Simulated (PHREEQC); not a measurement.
Part of a PHREEQC output (ion-association model, phreeqc.dat) (species under 1e-09 mol/kgw left out):

```
Initial solution 1.

-----------------------------Solution composition------------------------------

	Elements           Molality       Moles

	Cl                5.900e-03   5.900e-03
	F                 1.100e-01   1.100e-01
	K                 5.900e-03   5.900e-03

----------------------------Description of solution----------------------------

                                       pH  =   2.006      Charge balance
                                       pe  =   4.000
    Specific Conductance (µS/cm,  20°C)  = 4213
                        Density (g/cm³)  =   0.99945
                               Volume (L)  =   1.00319
                        Activity of water  =   0.998
                 Ionic strength (mol/kgw)  =   1.691e-02
                       Mass of water (kg)  =   1.000e+00
                 Total alkalinity (eq/kg)  =  -1.100e-01
                       Temperature (°C)  =  20.00
                  Electrical balance (eq)  =  -1.455e-11
 Percent error, 100*(Cat-|An|)/(Cat+|An|)  =  -0.00
                               Iterations  =   8
                                  Total H  = 1.111224e+02
                                  Total O  = 5.550622e+01

----------------------------Distribution of species----------------------------

                                               Log       Log       Log    mole V
   Species          Molality    Activity  Molality  Activity     Gamma  cm³/mol

   H+              1.101e-02   9.867e-03    -1.958    -2.006    -0.048      0.00
   H2O             5.551e+01   9.978e-01     1.744    -0.001     0.000     18.05
Cl            5.900e-03
   Cl-             5.900e-03   5.178e-03    -2.229    -2.286    -0.057     18.00
F             1.100e-01
   HF              9.612e-02   9.649e-02    -1.017    -1.016     0.002     12.26
   F-              8.132e-03   7.128e-03    -2.090    -2.147    -0.057     -1.30
   HF2-            2.876e-03   2.531e-03    -2.541    -2.597    -0.056     21.90
K             5.900e-03
   K+              5.900e-03   5.175e-03    -2.229    -2.286    -0.057      8.92

------------------------------Saturation indices-------------------------------

  Phase               SI** log IAP   log K(293 K,   1 atm)

  H2(g)           -12.05    -15.14   -3.09  H2
  H2O(g)           -1.63     -0.00    1.63  H2O
  O2(g)           -60.89    -63.74   -2.85  O2
  Sylvite          -5.45     -4.57    0.87  KCl

**For a gas, SI = log10(fugacity). Fugacity = pressure * phi / 1 atm.
  For ideal gases, phi = 1.
```

Task: What share of the F does its main species hold, and what mean charge does dissolved F carry?

Result: HF holds 87 % of the F; over all its species the charge per F is -0.10.

This is a speciation only: nothing precipitates in the calculation. Rows of some solids may be left out of the saturation table. The pe isn't typed and stays at its default of 4, so the indices of metals, sulfur and redox gases mean little. The printed conductance leaves out ions that have no diffusion coefficient in the database.
